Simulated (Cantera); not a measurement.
Standard-state values (1 bar) from the NASA 1993 polynomials, evaluated with Cantera. Values are per mole of reaction as written; species without (g) are pure solids or liquids, kept so even where they would boil at 1 bar. TiO: taken at fixed stoichiometry.

Q: Between 473 and 543 K, where is each reaction favourable under standard conditions?
- TiCl4 + TiO + O(g) ⇌ 2 TiOCl2(g)

A: 
- TiCl4 + TiO + O(g) ⇌ 2 TiOCl2(g): ΔG° is -82 kJ at 473 K and -94 kJ at 543 K; it stays negative (K > 1). ΔH° is -8 kJ and ΔS° 157 J/K at 543 K.
